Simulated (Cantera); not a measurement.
Input: 1 mol Fe, 4.8 mol NH3, 0.4 mol CO, held at 0.00570 bar.

Cantera equilibrium calculation (NASA polynomials, part measured and part estimated; ideal gas, pure solids and liquids). Candidate condensed phases: C, C6H6, C7H8, C8H18, Fe, Fe(CO)5, FeO, Fe(OH)2, Fe(OH)3, Fe2O3, Fe3O4, H2O; 140 gas species. Equilibrium is a limit: real reactors are often held back by kinetics, nucleation or transport.

**Question.** Which condensed phases are stable at each of these points (T (K)): 1723, 1748, 1773, 1798, 1823, 1848, 1873, 1898?

**Answer.** 
| T (K) | condensed phases | Fe condensed (%) |
|---|---|---|
| 1723 | Fe(δ) | 98.4 |
| 1748 | Fe(δ) | 97.6 |
| 1773 | Fe(δ) | 96.5 |
| 1798 | Fe(δ) | 94.9 |
| 1823 | Fe(l) | 92.8 |
| 1848 | Fe(l) | 89.9 |
| 1873 | Fe(l) | 85.9 |
| 1898 | Fe(l) | 80.5 |

From 1723 K to 1798 K the condensed part is Fe(δ). From 1823 K to 1898 K the condensed part is Fe(l).
